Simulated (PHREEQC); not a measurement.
0.034 g of hydrous ferric oxide (600 m²/g; 0.2 weak and 0.005 strong sites per Fe, Dzombak-Morel constants, diffuse double layer) in 1 kg of water with 0.1 mol/kgw of an inert sodium salt and 0.00011 mol CuCl2 and 3e-07 mol BaCl2, at 25 °C; the pH is set by adding NaOH or the inert anion's acid. Oxygen is held at 0.21 atm. No CO2 enters from the air. Precipitation was switched off in this run.

The series has 17 steps of pH, from 4 to 12.

Equilibrium calculation in PHREEQC: ion-association model, wateq4f.dat.

### Question
Near which pH is half of the Ba sorbed, and on which side is more sorbed?

### Answer
Near pH 11.2, with more sorbed at higher pH.

### Question
At which pH does the surface charge pass through zero?

### Answer
Near pH 9.6.

Along this series the solution becomes supersaturated in solids that the run did not let form, among them Tenorite, Atacamite. The database's constant for dissolved Cu(OH)2 is higher than later reviews accept.
